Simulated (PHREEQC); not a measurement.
Predominance of Mn at 25 °C: total Mn 4e-08 mol/kgw, S(6) 0.0091, in an inert sodium salt; pH is set by adding NaOH or an inert acid, and the ionic strength runs from 0.13 to 0.28 mol/kgw over the map. No CO2 enters from the air. The second axis is pe, inside the stability field of water, with full redox equilibrium. Solids allowed: Pyrochroite, MnS(Green), Pyrolusite, Manganite, Hausmannite, Bixbyite. Others were left out.  Each point names the form that holds most of the Mn.

Model: ion-association model, wateq4f.dat, run in PHREEQC.

Problem. At pe = -5.5, how does the predominant form change with pH (grid from 6 to 13, step 1)?

Solution. Mn+2 at pH 6 to 10; MnOH+ at pH 11 to 12; Mn(OH)3- at pH 13.

Problem. At pe = 9.5, how does the predominant form change with pH (grid from 1 to 10, step 1)?

Solution. Mn+2 at pH 1 to 7; Pyrolusite (solid) at pH 8 to 10.

Phases and species missing from the database can't appear, and slow reactions may keep a real system off this map.
